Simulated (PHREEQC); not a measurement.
**Acid mine or pickling water**

A made-up water analysis in mmol/kgw, 85 °C, pH 4.06:

```
constituent  mmol/kgw
-----------  --------
Na               78.9
K                8.01
Ca               4.22
Mg               9.19
Cl               25.6
S(6)             41.1
```

Valence states are taken as typed.

Model: Pitzer model, pitzer.dat, run in PHREEQC.

**Question.** Give the saturation index SI = log(IAP/K) of Hexahydrite (MgSO4:6H2O), Sylvite (KCl), Epsomite (MgSO4:7H2O), Thenardite (Na2SO4), Gypsum (CaSO4:2H2O), Arcanite (K2SO4), before anything precipitates. Which could form?

**Answer.** Hexahydrite -3.13; Sylvite -5.27; Epsomite -3.31; Thenardite -3.93; Gypsum -0.43; Arcanite -5.08. All of them are undersaturated. (pH 4.06.)

Away from 25 °C the constants follow the database's enthalpies or fits; those with neither stay at their 25 °C values.

A positive SI says that a solid can form, not how fast.
